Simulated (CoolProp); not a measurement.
CHF3 (R23) at 259.03 K and 0.304 MPa is compressed adiabatically to 1.25 MPa with isentropic efficiency 0.8. Each further row changes one setting.

Computed with CoolProp (reference Helmholtz-energy equation of state, Penoncello 2003).

```csv
case,work (kJ/kg),final temperature (K),final density (kg/m³)
as stated,[?],344.8,[?]
efficiency 1,[?],331.1,[?]
efficiency 0.65,[?],[?],[?]
```

**Question.** Fill in the missing entries.

**Answer.** 
- as stated, work (kJ/kg): 58.5
- as stated, final density (kg/m³): 32.4
- efficiency 1, work (kJ/kg): 46.8
- efficiency 1, final density (kg/m³): 34.1
- efficiency 0.65, work (kJ/kg): 72.0
- efficiency 0.65, final temperature (K): 360.5
- efficiency 0.65, final density (kg/m³): 30.7
